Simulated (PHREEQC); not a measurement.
Part of a PHREEQC output (ion-association model, wateq4f.dat) (species under 1e-09 mol/kgw left out):

```
Initial solution 1.

-----------------------------Solution composition------------------------------

	Elements           Molality       Moles

	Cl                3.990e-03   3.990e-03
	K                 3.900e-04   3.900e-04
	Ni                1.800e-03   1.800e-03
	P                 6.900e-04   6.900e-04

----------------------------Description of solution----------------------------

                                       pH  =   3.228      Charge balance
                                       pe  =   4.000
                        Activity of water  =   1.000
                 Ionic strength (mol/kgw)  =   6.403e-03
                       Mass of water (kg)  =   1.000e+00
                 Total alkalinity (eq/kg)  =  -6.900e-04
                       Temperature (°C)  =  25.00
                  Electrical balance (eq)  =   3.596e-15
 Percent error, 100*(Cat-|An|)/(Cat+|An|)  =   0.00
                               Iterations  =   9
                                  Total H  = 1.110145e+02
                                  Total O  = 5.550898e+01

----------------------------Distribution of species----------------------------

                                               Log       Log       Log    mole V
   Species          Molality    Activity  Molality  Activity     Gamma  cm³/mol

   H+              6.389e-04   5.921e-04    -3.195    -3.228    -0.033      0.00
   H2O             5.551e+01   9.999e-01     1.744    -0.000     0.000     18.07
Cl            3.990e-03
   Cl-             3.977e-03   3.650e-03    -2.400    -2.438    -0.037     (0)
   NiCl+           1.271e-05   1.167e-05    -4.896    -4.933    -0.037     (0)
   NiCl2           1.545e-07   1.547e-07    -6.811    -6.811     0.001     (0)
K             3.900e-04
   K+              3.900e-04   3.579e-04    -3.409    -3.446    -0.037     (0)
Ni            1.800e-03
   Ni+2            1.787e-03   1.273e-03    -2.748    -2.895    -0.147     (0)
   NiCl+           1.271e-05   1.167e-05    -4.896    -4.933    -0.037     (0)
   NiCl2           1.545e-07   1.547e-07    -6.811    -6.811     0.001     (0)
P             6.900e-04
   H2PO4-          6.387e-04   5.883e-04    -3.195    -3.230    -0.036     (0)
   H3PO4           5.121e-05   5.128e-05    -4.291    -4.290     0.001     (0)
   HPO4-2          8.599e-08   6.168e-08    -7.066    -7.210    -0.144     (0)

------------------------------Saturation indices-------------------------------

  Phase               SI** log IAP   log K(298 K,   1 atm)

  Bunsenite        -8.89      3.56   12.45  NiO
  H2(g)           -14.46    -17.61   -3.15  H2
  H2O(g)           -1.51     -0.00    1.51  H2O
  Ni(OH)2          -7.24      3.56   10.80  Ni(OH)2
  Ni3(PO4)2       -10.04    -41.34  -31.30  Ni3(PO4)2
  O2(g)           -54.28    -57.17   -2.89  O2

**For a gas, SI = log10(fugacity). Fugacity = pressure * phi / 1 atm.
  For ideal gases, phi = 1.
```

Task: What share of the P does its main species hold, and what mean charge does dissolved P carry?

Result: H2PO4- holds 93 % of the P; over all its species the charge per P is -0.93.

This is a speciation only: nothing precipitates in the calculation. H3PO4, which wateq4f.dat lacks, is added to it with the constant of phreeqc.dat. The database has no phosphate complexes of Ni. Rows of some solids may be left out of the saturation table. The pe isn't typed and stays at its default of 4, so the indices of metals, sulfur and redox gases mean little.
